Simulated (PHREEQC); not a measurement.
Part of a PHREEQC output (ion-association model, wateq4f.dat) (species under 1e-09 mol/kgw left out):

```
Initial solution 1.

-----------------------------Solution composition------------------------------

	Elements           Molality       Moles

	C(4)              1.530e-05   1.530e-05  Equilibrium with CO2(g)
	Cu(2)             4.600e-02   4.600e-02
	Na                1.260e-02   1.260e-02
	S(6)              5.230e-02   5.230e-02

----------------------------Description of solution----------------------------

                                       pH  =   4.662      Charge balance
                                       pe  =   4.000
                        Activity of water  =   0.998
                 Ionic strength (mol/kgw)  =   1.185e-01
                       Mass of water (kg)  =   1.000e+00
                 Total alkalinity (eq/kg)  =  -4.151e-14
                       Total CO2 (mol/kg)  =   1.530e-05
                       Temperature (°C)  =  25.00
                  Electrical balance (eq)  =  -5.159e-11
 Percent error, 100*(Cat-|An|)/(Cat+|An|)  =  -0.00
                               Iterations  =   9
                                  Total H  = 1.110125e+02
                                  Total O  = 5.571550e+01

----------------------------Distribution of species----------------------------

                                               Log       Log       Log    mole V
   Species          Molality    Activity  Molality  Activity     Gamma  cm³/mol

   H+              2.661e-05   2.178e-05    -4.575    -4.662    -0.087      0.00
   H2O             5.551e+01   9.985e-01     1.744    -0.001     0.000     18.07
C(4)          1.530e-05
   CO2             1.319e-05   1.355e-05    -4.880    -4.868     0.012     (0)
   CuHCO3+         1.725e-06   1.332e-06    -5.763    -5.876    -0.112     (0)
   HCO3-           3.553e-07   2.764e-07    -6.449    -6.558    -0.109     (0)
   CuCO3           2.990e-08   3.073e-08    -7.524    -7.512     0.012     (0)
   NaHCO3          1.397e-09   1.436e-09    -8.855    -8.843     0.012     (0)
Cu(2)         4.600e-02
   Cu+2            2.519e-02   9.612e-03    -1.599    -2.017    -0.418     (0)
   CuSO4           2.075e-02   2.133e-02    -1.683    -1.671     0.012     (0)
   Cu2(OH)2+2      2.395e-05   8.500e-06    -4.621    -5.071    -0.450     (0)
   CuOH+           5.822e-06   4.407e-06    -5.235    -5.356    -0.121     (0)
   CuHCO3+         1.725e-06   1.332e-06    -5.763    -5.876    -0.112     (0)
   Cu(OH)2         4.108e-07   4.222e-07    -6.386    -6.374     0.012     (0)
   CuCO3           2.990e-08   3.073e-08    -7.524    -7.512     0.012     (0)
Na            1.260e-02
   Na+             1.195e-02   9.236e-03    -1.923    -2.035    -0.112     (0)
   NaSO4-          6.466e-04   5.031e-04    -3.189    -3.298    -0.109     (0)
   NaHCO3          1.397e-09   1.436e-09    -8.855    -8.843     0.012     (0)
S(6)          5.230e-02
   SO4-2           3.087e-02   1.087e-02    -1.510    -1.964    -0.453     (0)
   CuSO4           2.075e-02   2.133e-02    -1.683    -1.671     0.012     (0)
   NaSO4-          6.466e-04   5.031e-04    -3.189    -3.298    -0.109     (0)
   HSO4-           3.008e-05   2.301e-05    -4.522    -4.638    -0.116     (0)

------------------------------Saturation indices-------------------------------

  Phase               SI** log IAP   log K(298 K,   1 atm)

  Antlerite         2.34     10.63    8.29  Cu3(OH)4SO4
  Azurite          -4.27     -0.52    3.75  Cu3(OH)2(CO3)2
  Brochantite       2.60     17.94   15.34  Cu4(OH)6SO4
  Chalcanthite     -1.34     -3.98   -2.64  CuSO4:5H2O
  CO2(g)           -3.40     -4.87   -1.47  CO2
  Cu(OH)2          -1.33      7.31    8.64  Cu(OH)2
  CuCO3            -4.61    -14.24   -9.63  CuCO3
  CuOCuSO4         -8.20      3.33   11.53  CuO:CuSO4
  CuSO4            -6.99     -3.98    3.01  CuSO4
  H2(g)           -17.32    -20.47   -3.15  H2
  H2O(g)           -1.51     -0.00    1.51  H2O
  Langite           1.14     17.93   16.79  Cu4(OH)6SO4:H2O
  Malachite        -1.76      3.39    5.15  Cu2(OH)2CO3
  Mirabilite       -4.93     -6.04   -1.11  Na2SO4:10H2O
  Nahcolite        -8.04     -8.59   -0.55  NaHCO3
  Natron          -14.99    -16.30   -1.31  Na2CO3:10H2O
  O2(g)           -48.54    -51.43   -2.89  O2
  Tenorite         -0.31      7.31    7.62  CuO
  Thenardite       -5.85     -6.03   -0.18  Na2SO4
  Thermonatrite   -16.42    -16.29    0.12  Na2CO3:H2O
  Trona           -24.09    -24.89   -0.80  NaHCO3:Na2CO3:2H2O

**For a gas, SI = log10(fugacity). Fugacity = pressure * phi / 1 atm.
  For ideal gases, phi = 1.
```

Question: What share of the Na does its main species hold, and what mean charge does dissolved Na carry?

Answer: Na+ holds 95 % of the Na; over all its species the charge per Na is 0.90.

No solid was allowed to form. Examples of supersaturated solids here: Antlerite, Brochantite. Others may be too. Rows of some solids may be left out of the saturation table. The pe isn't typed and stays at its default of 4, so the indices of metals, sulfur and redox gases mean little.
